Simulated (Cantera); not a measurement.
An isothermal, constant-pressure homogeneous reactor starts with 1.37 % C2H6, 0.977 % O2, 97.7 % N2, equivalence ratio 4.9, at 1525 K and 1.00 bar.

Computed with Cantera and GRI-Mech 3.0 (53 species, 325 reactions). GRI-Mech 3.0 stops at C3 and has no aromatics, soot or wall deposition, so with more carbon than oxygen in the feed, carbon stays in small species such as C2H2 where larger ones or solid carbon would form.

One state of this run: x C2H6 = 2.89e-6; x O2 = 0.000115; x C2H2 = 0.00713; x NO = 1.07e-7; x CO2 = 0.000633; x CH3 = 1.78e-5; x HCO = 2.82e-10. x: mole fraction; the columns are a selection and need not sum to one.

Task: Which value of t (s) does it belong to?
A. 0.00391
B. 2.73e-5
C. 0.0205
D. 80.0

Result: C, 0.0205
